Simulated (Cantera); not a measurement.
A closed system holds: 1 mol (CH3)2SiCl2, 0.15 mol HCl, a varied amount of H2, held at 110 Pa.

Cantera equilibrium calculation (NASA polynomials, part measured and part estimated; ideal gas, pure solids and liquids). Candidate condensed phases: C, C6H6, C7H8, C8H18, Si, SiC; 109 gas species. The feed counts by its element totals alone. The tables' values for SiCl3 are old estimates. The numbers say what is thermodynamically allowed, not how fast it happens.

**Question.** What condenses at these points (T in K, n(H2) in mol): (1773, 34); (1473, 2.2); (2073, 1500); (1273, 1500); (1673, 6.6); (2273, 100)?

**Answer.** 
```
T (K)  n(H2) in mol  condensed phases  Si condensed (%)
-----  ------------  ----------------  ----------------
1773             34           C + SiC              98.9
1473            2.2           C + SiC              97.7
2073           1500          gas only               0.0
1273           1500           C + SiC             100.0
1673            6.6           C + SiC              97.5
2273            100                 C               0.0
```
